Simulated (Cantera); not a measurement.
Ignition delay

Mixture: 12.8 % C2H4, 18.3 % O2, 68.8 % N2, at 0.500 bar, adiabatic and at constant volume. Ignition delay is the time to a rise of 400 K.

Cantera simulation using GRI-Mech 3.0 (53 species, 325 reactions); the numbers are that mechanism's predictions, not measurements. GRI-Mech 3.0 was tuned for natural gas; its chemistry of ethylene as a main component is partial and can be far from experiment. Where the delays flatten at high temperature, the 400 K rule measures the pace of heat release, not the induction time.

```json
[
 {"T0 (K)": "1073", "delay (ms)": "20.5"},
 {"T0 (K)": "1148", "delay (ms)": "1.91"},
 {"T0 (K)": "1223", "delay (ms)": "0.376"},
 {"T0 (K)": "1298", "delay (ms)": "0.157"},
 {"T0 (K)": "1373", "delay (ms)": "0.0910"},
 {"T0 (K)": "1448", "delay (ms)": "0.0606"},
 {"T0 (K)": "1523", "delay (ms)": "0.0437"},
 {"T0 (K)": "1598", "delay (ms)": "0.0332"},
 {"T0 (K)": "1673", "delay (ms)": "0.0262"},
 {"T0 (K)": "1748", "delay (ms)": "0.0212"}
]
```

The apparent activation energy between 1598 and 1748 K comes out as 69 kJ/mol.
